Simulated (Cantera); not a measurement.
Source: NASA polynomial tables (part measured, part estimated), evaluated in Cantera. Values are per mole of reaction as written; species without (g) are pure solids or liquids, kept so even where they would boil at 1 bar.

N₂(g) + 2 CrN + 6 H₂O(g) ⇌ 4 NH₃(g) + 2 CrO₃(g), with ΔH° = 915.9 kJ and ΔS° = -96.0 J/K at 300 K.

### Question
How far is the shortcut ΔG° ≈ ΔH°(300 K) − T·ΔS°(300 K) from the full temperature-dependent value at 625, 725, 825, 925, 1025, 1125, 1225, 1325, 1425 K?

### Answer
| T (K) | shortcut (kJ) | full (kJ) | difference (kJ) | difference in log10 K |
|---|---|---|---|---|
| 625 | 975.9 | 983.2 | -7.3 | 0.61 |
| 725 | 985.5 | 996.3 | -10.9 | 0.78 |
| 825 | 995.1 | 1009.6 | -14.6 | 0.92 |
| 925 | 1004.7 | 1023.0 | -18.4 | 1.04 |
| 1025 | 1014.3 | 1036.5 | -22.2 | 1.13 |
| 1125 | 1023.9 | 1050.0 | -26.2 | 1.21 |
| 1225 | 1033.5 | 1063.6 | -30.1 | 1.28 |
| 1325 | 1043.1 | 1077.2 | -34.1 | 1.34 |
| 1425 | 1052.7 | 1090.8 | -38.1 | 1.40 |
The shortcut ignores the heat-capacity change of the reaction.
